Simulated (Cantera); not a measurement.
Feed: 1 mol SiC, 0.047 mol CO₂, 290 mol N₂, equilibrated at 1698.15 K and 1.10e-6 bar.

Method: chemical equilibrium by Gibbs-energy minimisation in Cantera with the NASA 1993 tables (ideal gas, pure condensed phases). Candidate condensed phases: C, Si, SiC, SiO₂, Si₂N₂O, Si₃N₄; 34 gas species. Rates play no part.

Base state: N₂ 0.996, Si 0.00339, CO 0.000322, SiC₂ 2.63e-5 (mole fractions); condensed: C(graphite).

**Question.** What changes in the equilibrium state with this change: pressure from 1.10e-6 bar to 3.00e-6 bar?

**Answer.** 
```
species             before     after
----------------  --------  --------
N₂                   0.996     0.996
Si                 0.00339   0.00322
CO                0.000322  0.000322
Si₂C               7.80e-6   1.92e-5
SiC₂               2.63e-5   2.50e-5
C(graphite), mol     0.934     0.891
SiC(s), mol              0    0.0415
```
